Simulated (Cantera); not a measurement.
Cantera run:

```python
import numpy as np
import cantera as ct

gas_names = """
    O2 CL2
""".split()
cond_names = """
    Mg(L) MgCL2(L) MgO(s)
""".split()


# ... load() reads the species with a 1 bar reference pressure and builds the phases ...
species = {s.name: s for s in load("nasa_gas.yaml", gas_names) + load("nasa_condensed.yaml", cond_names)}
T = 1000
g = {n: (s.thermo.h(T) - T * s.thermo.s(T)) / (ct.gas_constant * T * np.log(10)) for n, s in species.items()}
valid = cond_names  # the entries whose range holds T


def stable(la, lb):
    # potentials (over RT ln 10) of the two non-metals from log10 p(O2) and log10 p(CL2) in bar
    mu = {}
    mu["O"] = (g["O2"] + la) / 2
    mu["Cl"] = (g["CL2"] + lb) / 2
    cost = {}
    for n in valid:
        c = species[n].composition
        cost[n] = (g[n] - sum(c.get(e, 0) * m for e, m in mu.items())) / c["Mg"]
    return min(cost, key=cost.get)


results = []
for lb in [1, -1.8, -4.6, -7.5, -10.3, -13.1, -15.9, -18.7, -21.5, -24.4, -27.2, -30]:
    row = [stable(la, lb) for la in [-33, -31, -29, -27, -25, -23, -21, -19, -17, -15, -13, -11, -9, -7, -5, -3, -1, 1]]
    results.append(row)
    print(f"{lb:6.1f}  " + " ".join(f"{valid.index(n):x}" for n in row))
print("key: " + ", ".join(f"{i:x} {n}" for i, n in enumerate(valid)))
```

It prints:

```
   1.0  1 1 1 1 1 1 1 1 1 1 1 1 1 1 1 1 1 2
  -1.8  1 1 1 1 1 1 1 1 1 1 1 1 1 1 1 2 2 2
  -4.6  1 1 1 1 1 1 1 1 1 1 1 1 2 2 2 2 2 2
  -7.5  1 1 1 1 1 1 1 1 1 2 2 2 2 2 2 2 2 2
 -10.3  1 1 1 1 1 1 2 2 2 2 2 2 2 2 2 2 2 2
 -13.1  1 1 1 2 2 2 2 2 2 2 2 2 2 2 2 2 2 2
 -15.9  1 2 2 2 2 2 2 2 2 2 2 2 2 2 2 2 2 2
 -18.7  2 2 2 2 2 2 2 2 2 2 2 2 2 2 2 2 2 2
 -21.5  2 2 2 2 2 2 2 2 2 2 2 2 2 2 2 2 2 2
 -24.4  2 2 2 2 2 2 2 2 2 2 2 2 2 2 2 2 2 2
 -27.2  2 2 2 2 2 2 2 2 2 2 2 2 2 2 2 2 2 2
 -30.0  2 2 2 2 2 2 2 2 2 2 2 2 2 2 2 2 2 2
key: 0 Mg(L), 1 MgCL2(L), 2 MgO(s)
```

Standard-state values (1 bar) from the NASA 1993 polynomials, evaluated with Cantera. Not in the tables: oxide halides.
